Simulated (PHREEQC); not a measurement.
Part of a PHREEQC output (ion-association model, phreeqc.dat) (species under 1e-09 mol/kgw left out):

```
Initial solution 1.

-----------------------------Solution composition------------------------------

	Elements           Molality       Moles

	Cl                5.400e-03   5.400e-03
	F                 1.935e-02   1.935e-02
	Tma               3.500e-04   3.500e-04

----------------------------Description of solution----------------------------

                                       pH  =   2.176      Charge balance
                                       pe  =   4.000
    Specific Conductance (µS/cm,  20°C)  = 2547
                        Density (g/cm³)  =   0.99851
                               Volume (L)  =   1.00211
                        Activity of water  =   0.999
                 Ionic strength (mol/kgw)  =   7.576e-03
                       Mass of water (kg)  =   1.000e+00
                 Total alkalinity (eq/kg)  =  -2.440e-02
                       Temperature (°C)  =  20.00
                  Electrical balance (eq)  =  -1.857e-11
 Percent error, 100*(Cat-|An|)/(Cat+|An|)  =  -0.00
                               Iterations  =   7
                                  Total H  = 1.110368e+02
                                  Total O  = 5.550622e+01

----------------------------Distribution of species----------------------------

                                               Log       Log       Log    mole V
   Species          Molality    Activity  Molality  Activity     Gamma  cm³/mol

   H+              7.226e-03   6.666e-03    -2.141    -2.176    -0.035      0.00
   H2O             5.551e+01   9.995e-01     1.744    -0.000     0.000     18.05
Cl            5.400e-03
   Cl-             5.400e-03   4.928e-03    -2.268    -2.307    -0.040     17.96
F             1.935e-02
   HF              1.705e-02   1.708e-02    -1.768    -1.768     0.001     12.26
   F-              2.047e-03   1.867e-03    -2.689    -2.729    -0.040     -1.34
   HF2-            1.284e-04   1.173e-04    -3.891    -3.931    -0.039     21.86
Tma           3.500e-04
   Tma+            3.500e-04   3.196e-04    -3.456    -3.495    -0.040     (0)

------------------------------Saturation indices-------------------------------

  Phase               SI** log IAP   log K(293 K,   1 atm)

  H2(g)           -12.39    -15.48   -3.09  H2
  H2O(g)           -1.63     -0.00    1.63  H2O
  O2(g)           -60.21    -63.06   -2.85  O2

**For a gas, SI = log10(fugacity). Fugacity = pressure * phi / 1 atm.
  For ideal gases, phi = 1.
```

Task: What share of the F does its main species hold, and what mean charge does dissolved F carry?

Result: HF holds 88 % of the F; over all its species the charge per F is -0.11.

Precipitation was switched off in this run. (CH3)4N+ isn't in the database: it is added as a free cation with an ion size of 4 Å. Rows of some solids may be left out of the saturation table. The pe isn't typed and stays at its default of 4, so the indices of metals, sulfur and redox gases mean little. The printed conductance leaves out ions that have no diffusion coefficient in the database.
